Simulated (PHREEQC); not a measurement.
Part of a PHREEQC output (ion-association model, wateq4f.dat) (species under 1e-09 mol/kgw left out):

```
Initial solution 1.

-----------------------------Solution composition------------------------------

	Elements           Molality       Moles

	C(4)              4.661e-06   4.661e-06  Equilibrium with CO2(g)
	Cu(2)             1.000e-02   1.000e-02
	S(6)              1.410e-02   1.410e-02

----------------------------Description of solution----------------------------

                                       pH  =   2.446      Charge balance
                                       pe  =   4.000
                        Activity of water  =   1.000
                 Ionic strength (mol/kgw)  =   3.162e-02
                       Mass of water (kg)  =   1.000e+00
                 Total alkalinity (eq/kg)  =  -8.200e-03
                       Total CO2 (mol/kg)  =   4.661e-06
                       Temperature (°C)  =  67.00
                  Electrical balance (eq)  =  -1.951e-13
 Percent error, 100*(Cat-|An|)/(Cat+|An|)  =  -0.00
                               Iterations  =   8
                                  Total H  = 1.110206e+02
                                  Total O  = 5.556263e+01

----------------------------Distribution of species----------------------------

                                               Log       Log       Log    mole V
   Species          Molality    Activity  Molality  Activity     Gamma  cm³/mol

   H+              4.148e-03   3.579e-03    -2.382    -2.446    -0.064      0.00
   H2O             5.551e+01   9.996e-01     1.744    -0.000     0.000     18.39
C(4)          4.661e-06
   CO2             4.659e-06   4.693e-06    -5.332    -5.329     0.003     (0)
   CuHCO3+         1.381e-09   1.153e-09    -8.860    -8.938    -0.078     (0)
Cu(2)         1.000e-02
   Cu+2            6.857e-03   3.514e-03    -2.164    -2.454    -0.290     (0)
   CuSO4           3.143e-03   3.166e-03    -2.503    -2.500     0.003     (0)
   CuOH+           1.179e-08   9.816e-09    -7.928    -8.008    -0.080     (0)
   Cu2(OH)2+2      3.358e-09   1.630e-09    -8.474    -8.788    -0.314     (0)
   CuHCO3+         1.381e-09   1.153e-09    -8.860    -8.938    -0.078     (0)
S(6)          1.410e-02
   SO4-2           6.905e-03   3.422e-03    -2.161    -2.466    -0.305     (0)
   HSO4-           4.052e-03   3.388e-03    -2.392    -2.470    -0.078     (0)
   CuSO4           3.143e-03   3.166e-03    -2.503    -2.500     0.003     (0)

------------------------------Saturation indices-------------------------------

  Phase               SI** log IAP   log K(340 K,   1 atm)

  Antlerite        -8.33     -0.04    8.29  Cu3(OH)4SO4
  Azurite         -16.90    -15.95    0.96  Cu3(OH)2(CO3)2
  Brochantite     -12.95      2.39   15.34  Cu4(OH)6SO4
  Chalcanthite     -2.41     -4.92   -2.51  CuSO4:5H2O
  CO2(g)           -3.50     -5.33   -1.83  CO2
  Cu(OH)2          -4.82      2.44    7.26  Cu(OH)2
  CuCO3            -9.69    -19.32   -9.63  CuCO3
  CuOCuSO4        -10.79     -2.48    8.31  CuO:CuSO4
  CuSO4            -6.29     -4.92    1.37  CuSO4
  H2(g)           -12.89    -16.20   -3.31  H2
  H2O(g)           -0.56     -0.00    0.56  H2O
  Langite         -10.81      2.39   13.21  Cu4(OH)6SO4:H2O
  Malachite       -10.12     -6.75    3.36  Cu2(OH)2CO3
  O2(g)           -45.01    -48.10   -3.08  O2
  Tenorite         -3.80      2.44    6.24  CuO

**For a gas, SI = log10(fugacity). Fugacity = pressure * phi / 1 atm.
  For ideal gases, phi = 1.
```

**Question.** What share of the Cu does its main species hold, and what mean charge does dissolved Cu carry?

**Answer.** Cu+2 holds 69 % of the Cu; over all its species the charge per Cu is 1.37.

No solid was allowed to form. Away from 25 °C the constants follow the database's enthalpies or fits; those with neither stay at their 25 °C values. Rows of some solids may be left out of the saturation table. The pe isn't typed and stays at its default of 4, so the indices of metals, sulfur and redox gases mean little. Solids whose constants lack an enthalpy keep their 25 °C log K in the table.
